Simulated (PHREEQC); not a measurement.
PHREEQC input (ion-association model, phreeqc.dat):

```
SOLUTION 1
  temp 33
  units mol/kgw
  pH 7 charge
  F 0.0259
  N(-3) 0.0034
  S(6) 0.098
END
```

Output:

```
Initial solution 1.

-----------------------------Solution composition------------------------------

	Elements           Molality       Moles

	F                 2.590e-02   2.590e-02
	N(-3)             3.400e-03   3.400e-03
	S(6)              9.800e-02   9.800e-02

----------------------------Description of solution----------------------------

                                       pH  =   1.040      Charge balance
                                       pe  =   4.000
    Specific Conductance (µS/cm,  33°C)  = 44342
                        Density (g/cm³)  =   1.00086
                               Volume (L)  =   1.00932
                        Activity of water  =   0.996
                 Ionic strength (mol/kgw)  =   1.329e-01
                       Mass of water (kg)  =   1.000e+00
                 Total alkalinity (eq/kg)  =  -2.185e-01
                       Temperature (°C)  =  33.00
                  Electrical balance (eq)  =  -1.830e-12
 Percent error, 100*(Cat-|An|)/(Cat+|An|)  =  -0.00
                               Iterations  =   9
                                  Total H  = 1.112445e+02
                                  Total O  = 5.589822e+01

----------------------------Distribution of species----------------------------

                                               Log       Log       Log    mole V
   Species          Molality    Activity  Molality  Activity     Gamma  cm³/mol

   H+              1.124e-01   9.123e-02    -0.949    -1.040    -0.091      0.00
   OH-             2.696e-13   1.986e-13   -12.569   -12.702    -0.133     -3.40
   H2O             5.551e+01   9.959e-01     1.744    -0.002     0.000     18.11
F             2.590e-02
   HF              2.563e-02   2.642e-02    -1.591    -1.578     0.013     12.83
   F-              2.265e-04   1.668e-04    -3.645    -3.778    -0.133     -0.95
   HF2-            2.341e-05   1.786e-05    -4.631    -4.748    -0.118     22.69
H(0)          1.058e-13
   H2              5.288e-14   5.452e-14   -13.277   -13.263     0.013     28.60
N(-3)         3.400e-03
   NH4+            3.178e-03   2.276e-03    -2.498    -2.643    -0.145     18.40
   NH4SO4-         2.222e-04   1.695e-04    -3.653    -3.771    -0.118     40.27
   NH3             2.389e-11   2.463e-11   -10.622   -10.608     0.013     24.67
O(0)          0.000e+00
   O2              0.000e+00   0.000e+00   -63.356   -63.342     0.013     30.97
S(6)          9.800e-02
   HSO4-           8.047e-02   6.138e-02    -1.094    -1.212    -0.118     41.05
   SO4-2           1.731e-02   5.780e-03    -1.762    -2.238    -0.476     16.68
   NH4SO4-         2.222e-04   1.695e-04    -3.653    -3.771    -0.118     40.27

------------------------------Saturation indices-------------------------------

  Phase               SI** log IAP   log K(306 K,   1 atm)

  H2(g)           -10.15    -13.26   -3.12  H2
  H2O(g)           -1.31     -0.00    1.30  H2O
  NH3(g)          -12.24    -10.61    1.63  NH3
  O2(g)           -60.40    -63.34   -2.95  O2

**For a gas, SI = log10(fugacity). Fugacity = pressure * phi / 1 atm.
  For ideal gases, phi = 1.
```

This is a speciation only: nothing precipitates in the calculation. Rows of some solids may be left out of the saturation table. The pe isn't typed and stays at its default of 4, so the indices of metals, sulfur and redox gases mean little. Solids whose constants lack an enthalpy keep their 25 °C log K in the table.
